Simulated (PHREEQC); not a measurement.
PHREEQC input (ion-association model, phreeqc.dat):

```
SOLUTION 1
  temp 20
  units mol/kgw
  pH 7 charge
  S(6) 0.17041
  Mn(2) 0.17
  Cl 0.0186
  Ca 0.0093
  F 4.2e-05
  Na 0.000862
END
```

Output (species under 1e-08 mol/kgw left out):

```
Initial solution 1.

-----------------------------Solution composition------------------------------

	Elements           Molality       Moles

	Ca                9.300e-03   9.300e-03
	Cl                1.860e-02   1.860e-02
	F                 4.200e-05   4.200e-05
	Mn(2)             1.700e-01   1.700e-01
	Na                8.620e-04   8.620e-04
	S(6)              1.704e-01   1.704e-01

----------------------------Description of solution----------------------------

                                       pH  =   6.397      Charge balance
                                       pe  =   4.000
    Specific Conductance (µS/cm,  20°C)  = 12706
                        Density (g/cm³)  =   1.02286
                               Volume (L)  =   1.00382
                        Activity of water  =   0.995
                 Ionic strength (mol/kgw)  =   3.823e-01
                       Mass of water (kg)  =   1.000e+00
                 Total alkalinity (eq/kg)  =  -1.047e-17
                       Temperature (°C)  =  20.00
                  Electrical balance (eq)  =   6.084e-14
 Percent error, 100*(Cat-|An|)/(Cat+|An|)  =   0.00
                               Iterations  =  10
                                  Total H  = 1.110124e+02
                                  Total O  = 5.618786e+01

----------------------------Distribution of species----------------------------

                                               Log       Log       Log    mole V
   Species          Molality    Activity  Molality  Activity     Gamma  cm³/mol

   H+              5.178e-07   4.013e-07    -6.286    -6.397    -0.111      0.00
   OH-             2.587e-08   1.698e-08    -7.587    -7.770    -0.183     -3.38
   H2O             5.551e+01   9.951e-01     1.744    -0.002     0.000     18.05
Ca            9.300e-03
   Ca+2            4.907e-03   1.357e-03    -2.309    -2.867    -0.558    -17.08
   CaSO4           4.393e-03   4.798e-03    -2.357    -2.319     0.038      7.30
   CaHSO4+         1.613e-08   1.181e-08    -7.792    -7.928    -0.135     (0)
Cl            1.860e-02
   Cl-             1.693e-02   1.135e-02    -1.771    -1.945    -0.174     18.43
   MnCl+           1.656e-03   1.158e-03    -2.781    -2.936    -0.155     -4.19
   MnCl2           5.255e-06   5.738e-06    -5.279    -5.241     0.038     92.48
   MnCl3-          2.566e-08   1.794e-08    -7.591    -7.746    -0.155     44.96
F             4.200e-05
   F-              3.611e-05   2.370e-05    -4.442    -4.625    -0.183     -0.86
   MnF+            5.871e-06   4.105e-06    -5.231    -5.387    -0.155     (0)
   HF              1.195e-08   1.304e-08    -7.923    -7.885     0.038     12.26
Mn(2)         1.700e-01
   Mn+2            9.188e-02   2.504e-02    -1.037    -1.601    -0.565    -17.04
   MnSO4           7.646e-02   8.349e-02    -1.117    -1.078     0.038     24.92
   MnCl+           1.656e-03   1.158e-03    -2.781    -2.936    -0.155     -4.19
   MnF+            5.871e-06   4.105e-06    -5.231    -5.387    -0.155     (0)
   MnCl2           5.255e-06   5.738e-06    -5.279    -5.241     0.038     92.48
   MnOH+           1.508e-06   1.055e-06    -5.822    -5.977    -0.155     (0)
   MnCl3-          2.566e-08   1.794e-08    -7.591    -7.746    -0.155     44.96
Na            8.620e-04
   Na+             7.819e-04   5.666e-04    -3.107    -3.247    -0.140     -0.99
   NaSO4-          8.011e-05   5.680e-05    -4.096    -4.246    -0.149     19.25
S(6)          1.704e-01
   SO4-2           8.948e-02   2.066e-02    -1.048    -1.685    -0.637     15.91
   MnSO4           7.646e-02   8.349e-02    -1.117    -1.078     0.038     24.92
   CaSO4           4.393e-03   4.798e-03    -2.357    -2.319     0.038      7.30
   NaSO4-          8.011e-05   5.680e-05    -4.096    -4.246    -0.149     19.25
   HSO4-           9.888e-07   7.243e-07    -6.005    -6.140    -0.135     40.41
   CaHSO4+         1.613e-08   1.181e-08    -7.792    -7.928    -0.135     (0)

------------------------------Saturation indices-------------------------------

  Phase               SI** log IAP   log K(293 K,   1 atm)

  Fluorite         -1.46    -12.12  -10.66  CaF2
  Gypsum            0.02     -4.56   -4.58  CaSO4:2H2O
  H2(g)           -20.83    -23.92   -3.09  H2
  H2O(g)           -1.64     -0.00    1.63  H2O
  Halite           -6.76     -5.19    1.57  NaCl
  Hausmannite      -7.93     54.36   62.29  Mn3O4
  Manganite        -3.76     21.58   25.34  MnOOH
  O2(g)           -43.33    -46.18   -2.85  O2
  Pyrochroite      -4.01     11.19   15.20  Mn(OH)2
  Pyrolusite      -10.22     31.98   42.19  MnO2:H2O

**For a gas, SI = log10(fugacity). Fugacity = pressure * phi / 1 atm.
  For ideal gases, phi = 1.
```

No solid was allowed to form. Rows of some solids may be left out of the saturation table. The pe isn't typed and stays at its default of 4, so the indices of metals, sulfur and redox gases mean little.
